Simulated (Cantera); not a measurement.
Input (Python, Cantera) and output of one run.

```python
import numpy as np
import cantera as ct

gas_names = """
    CL2 FeCL2 ALCL3
""".split()
cond_names = """
    Fe(a) Fe(c) Fe(d) Fe(L) AL(cr) AL(L) ALCL3(s) ALCL3(L) Ti(a) Ti(b) Ti(L) TiCL4(L) TiCL2(s)
""".split()


# ... load() reads the species with a 1 bar reference pressure and builds the phases ...
species = {s.name: s for s in load("nasa_gas.yaml", gas_names) + load("nasa_condensed.yaml", cond_names)}
# Each term lists the table entries of one substance; the one whose range holds T is used.
reactions = {
    'Fe + Cl2(g) = FeCl2(g)':
        [(-1, ['Fe(a)', 'Fe(c)', 'Fe(d)', 'Fe(L)']), (-1, ['CL2']), (1, ['FeCL2'])],
    '0.6667 Al + Cl2(g) = 0.6667 AlCl3':
        [(-0.6666666666666666, ['AL(cr)', 'AL(L)']), (-1, ['CL2']), (0.6666666666666666, ['ALCL3(s)', 'ALCL3(L)'])],
    '0.5 Ti + Cl2(g) = 0.5 TiCl4':
        [(-0.5, ['Ti(a)', 'Ti(b)', 'Ti(L)']), (-1, ['CL2']), (0.5, ['TiCL4(L)'])],
    'Ti + Cl2(g) = TiCl2':
        [(-1, ['Ti(a)', 'Ti(b)', 'Ti(L)']), (-1, ['CL2']), (1, ['TiCL2(s)'])],
    '0.6667 Al + Cl2(g) = 0.6667 AlCl3(g)':
        [(-0.6666666666666666, ['AL(cr)', 'AL(L)']), (-1, ['CL2']), (0.6666666666666666, ['ALCL3'])],
}


def pick(names, T):
    return next(species[n] for n in names if species[n].thermo.min_temp <= T <= species[n].thermo.max_temp)


results = []
for label, terms in reactions.items():
    print(label)
    print("     T/K   dH/kJ  dS/(J/K)   dG/kJ   log10 K")
    for T in [373, 398, 423, 448, 473, 498, 523, 548]:
        used = [(nu, pick(names, T)) for nu, names in terms]
        dH = sum(nu * s.thermo.h(T) for nu, s in used) / 1e6
        dS = sum(nu * s.thermo.s(T) for nu, s in used) / 1e3
        dG = dH - T * dS / 1e3
        logK = -dG * 1e6 / (ct.gas_constant * T * np.log(10))
        results.append((label, T, dH, dS, dG, logK, [s.name for _, s in used]))
        print(f"{T:8g} {dH:8.1f} {dS:8.1f} {dG:8.1f} {logK:8.2f}")
```

Result:

```
Fe + Cl2(g) = FeCl2(g)
     T/K   dH/kJ  dS/(J/K)   dG/kJ   log10 K
     373   -141.2     48.4   -159.2    22.30
     398   -141.3     48.2   -160.4    21.05
     423   -141.4     47.9   -161.6    19.96
     448   -141.5     47.7   -162.8    18.98
     473   -141.6     47.4   -164.0    18.11
     498   -141.7     47.1   -165.2    17.33
     523   -141.9     46.8   -166.4    16.62
     548   -142.0     46.5   -167.5    15.97
0.6667 Al + Cl2(g) = 0.6667 AlCl3
     T/K   dH/kJ  dS/(J/K)   dG/kJ   log10 K
     373   -469.5   -166.4   -407.5    57.06
     398   -469.2   -165.6   -403.3    52.93
     423   -468.8   -164.7   -399.2    49.29
     448   -468.4   -163.8   -395.1    46.06
     473   -444.4   -112.1   -391.4    43.22
     498   -443.6   -110.5   -388.6    40.76
     523   -442.9   -109.1   -385.8    38.53
     548   -442.1   -107.7   -383.1    36.52
0.5 Ti + Cl2(g) = 0.5 TiCl4
     T/K   dH/kJ  dS/(J/K)   dG/kJ   log10 K
     373   -400.2   -106.5   -360.4    50.48
     398   -399.6   -104.9   -357.8    46.96
     423   -399.0   -103.5   -355.2    43.86
     448   -398.4   -102.1   -352.6    41.11
     473   -397.8   -100.8   -350.1    38.66
     498   -397.2    -99.5   -347.6    36.46
     523   -396.6    -98.4   -345.1    34.47
     548   -396.0    -97.3   -342.7    32.66
Ti + Cl2(g) = TiCl2
     T/K   dH/kJ  dS/(J/K)   dG/kJ   log10 K
     373   -514.7   -164.0   -453.5    63.50
     398   -514.4   -163.3   -449.4    58.98
     423   -514.1   -162.5   -445.3    54.99
     448   -513.8   -161.9   -441.3    51.45
     473   -513.5   -161.2   -437.2    48.28
     498   -513.2   -160.5   -433.2    45.44
     523   -512.8   -159.9   -429.2    42.87
     548   -512.5   -159.3   -425.2    40.53
0.6667 Al + Cl2(g) = 0.6667 AlCl3(g)
     T/K   dH/kJ  dS/(J/K)   dG/kJ   log10 K
     373   -389.9    -32.7   -377.7    52.89
     398   -389.9    -32.9   -376.8    49.46
     423   -390.0    -33.0   -376.0    46.43
     448   -390.0    -33.1   -375.2    43.75
     473   -390.1    -33.2   -374.4    41.34
     498   -390.1    -33.3   -373.5    39.18
     523   -390.2    -33.4   -372.7    37.22
     548   -390.2    -33.4   -371.9    35.45
```

Cantera with NASA thermochemical tables; ideal gases at 1 bar, condensed phases pure. Condensed species are held in their standard states even where they would react or evaporate.
